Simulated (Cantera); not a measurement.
Standard-state values (1 bar) from the NASA 1993 polynomials, evaluated with Cantera. Values are per mole of reaction as written; species without (g) are pure solids or liquids, kept so even where they would boil at 1 bar.

N₂O(g) + 3 CaO = 3 Ca(g) + 2 NO₂(g), with ΔH° = 2425.4 kJ and ΔS° = 610.1 J/K at 300 K.

How far is the shortcut ΔG° ≈ ΔH°(300 K) − T·ΔS°(300 K) from the full temperature-dependent value at 1700, 1725, 1750, 1775, 1800 K?


```tsv
T (K)	shortcut (kJ)	full (kJ)	difference (kJ)	difference in log10 K
1700	1388.3	1454.2	-65.9	2.03
1725	1373.0	1440.9	-67.9	2.06
1750	1357.8	1427.6	-69.9	2.09
1775	1342.5	1414.4	-71.9	2.11
1800	1327.3	1401.2	-73.9	2.14
```
The shortcut ignores the heat-capacity change of the reaction.
